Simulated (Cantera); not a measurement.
Feed: 1 mol AlN, 0.25 mol O2, 96 mol H2.

These are equilibrium values from Cantera (NASA tables, ideal gas, pure condensed phases), not measurements of a reactor. Candidate condensed phases: Al, AlN, Al2O3, H2O; 35 gas species. Mutual solubility and eutectic melting of coexisting phases are not modelled. Condensed phases not in the tables: aluminium oxynitride. Rates play no part.

### Question
What condenses at these points (T in K, P in Pa): (1600, 6.8); (2000, 1); (1500, 100000); (1600, 320); (1800, 320); (1700, 320)?

### Answer
```
T (K)  P in Pa  condensed phases  Al condensed (%)
-----  -------  ----------------  ----------------
1600       6.8             Al2O3              26.9
2000         1          gas only               0.0
1500    100000       AlN + Al2O3             100.0
1600       320       AlN + Al2O3              97.3
1800       320             Al2O3              21.2
1700       320       AlN + Al2O3              58.5
```
